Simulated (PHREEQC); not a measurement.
## Copper plating or etch bath: speciation

Dissolve 0.0046 mol/kgw Cu(NO3)2, 0.00021 mol/kgw HNO3 and 6.3e-05 mol/kgw NaCl at 85 °C. It is in equilibrium with CO2 at log p = -3.4 (atm). Otherwise closed; pH follows from the charge balance.

All values are PHREEQC results (ion-association model, wateq4f.dat), not measurements.

Give the saturation index SI = log(IAP/K) of Tenorite (CuO), Cu(OH)2 (Cu(OH)2), before anything precipitates. Which could form?

Tenorite -0.87; Cu(OH)2 -1.89. All of them are undersaturated. (pH 3.72.)

At this temperature some constants are extrapolated from 25 °C, and those without enthalpy data are left unchanged.

A positive SI says that a solid can form, not how fast.
